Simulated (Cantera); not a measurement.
Input: 1 mol SiC, 2.7 mol CO2, 16 mol N2, equilibrated at 1700 K and 8100 Pa.

Cantera equilibrium calculation (NASA polynomials, part measured and part estimated; ideal gas, pure solids and liquids). Candidate condensed phases: C, Si, SiC, SiO2, Si2N2O, Si3N4; 34 gas species. Mutual solubility and eutectic melting of coexisting phases are not modelled. The tables hold silica as quartz up to 1696 K and as liquid above; real silica turns to tridymite and cristobalite and melts near 1996 K. Equilibrium is a limit: real reactors are often held back by kinetics, nucleation or transport.

Base state: N2 0.806, CO 0.187, SiO 0.00759, CO2 2.46e-5 (mole fractions); condensed: SiO2(condensed) + Si2N2O(s).

Q: What changes in the equilibrium state with this change: CO2 from 2.7 to 0.16 mol?

A: 
| species | before | after |
|---|---|---|
| N2 | 0.806 | 0.983 |
| CO | 0.187 | 0.0163 |
| SiO | 0.00759 | 0.000407 |
| CO2 | 2.46e-5 | 7.50e-9 |
| SiO2(condensed), mol | 0.750 | 0 |
| Si2N2O(s), mol | 0.0501 | 0.0489 |
| SiC(s), mol | 0 | 0.896 |

Q: What changes in the equilibrium state with this change: pressure from 8100 Pa to 350 Pa?

A: 
```
species                before     after
--------------------  -------  --------
N2                      0.806     0.800
CO                      0.187     0.185
SiO                   0.00759    0.0153
CO2                   2.46e-5  0.000279
SiO2(condensed), mol    0.750     0.694
Si2N2O(s), mol         0.0501         0
```
